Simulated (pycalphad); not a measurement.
Computed with pycalphad from the COST 507 light-alloy database (1999), at 1 atm. These are 1990s assessments: newer ones move some temperatures and phases.

How does the equilibrium phase assembly of Al-4.15Si-1.75C (at.%) change on cooling from 1850 K to 500 K?


```
T (K)                    phases above                  phases below
-------  ----------------------------  ----------------------------
1238.5                 AL4C3 + liquid      AL4C3 + AL8SIC7 + liquid
1221.0       AL4C3 + AL8SIC7 + liquid              AL8SIC7 + liquid
907.8                AL8SIC7 + liquid        AL8SIC7 + fcc + liquid
877.7          AL8SIC7 + fcc + liquid        AL4SIC4 + fcc + liquid
850.1          AL4SIC4 + fcc + liquid  AL4SIC4 + diamond (Si) + fcc
698 ± 1  AL4SIC4 + diamond (Si) + fcc  AL8SIC7 + diamond (Si) + fcc
```
Changes were sought between steps of 75 K, so a narrower field can be missed. At the top of the range, 1850 K, the alloy is not yet fully liquid: it holds liquid + AL4C3.

Database names, with the compositions (at.%) that they take in these runs: AL4C3: Al 57 C 43; AL8SIC7: Al 50 C 44 Si 6; AL4SIC4: Al 44 C 44 Si 11.
